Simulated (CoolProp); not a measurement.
A single-stage vapour-compression cycle with diethyl ether: evaporating at 317.15 K (dew point), condensing at 384.15 K (bubble point), superheat 8 K, subcooling 5 K, compressor efficiency 0.9, no pressure losses. Each further row changes one setting.

The numbers come from the reference Helmholtz-energy equation of state, Thol 2014 in CoolProp.

```
case                              cooling COP  pressure ratio  discharge temperature (K)  refrigerating effect (kJ/kg)  volumetric capacity (kJ/m³)
--------------------------------  -----------  --------------  -------------------------  ----------------------------  ---------------------------
as stated                                3.03            5.94                      384.2                           206                          839
evaporating temperature 322.15 K          [?]            5.05                      384.2                           214                         1010
condensing temperature 379.15 K          3.42             [?]                      379.2                           220                          893
subcooling 10 K                          3.23            5.94                      384.2                           220                          893
superheat 18 K                           3.14            5.94                      386.6                           [?]                          880
compressor efficiency 0.8                2.69            5.94                      384.2                           206                          839
```

Complete the blanks.


- evaporating temperature 322.15 K, cooling COP: 3.44
- condensing temperature 379.15 K, pressure ratio: 5.33
- superheat 18 K, refrigerating effect (kJ/kg): 225

The compression ends wet for: as stated; evaporating temperature 322.15 K; condensing temperature 379.15 K; subcooling 10 K; compressor efficiency 0.8.
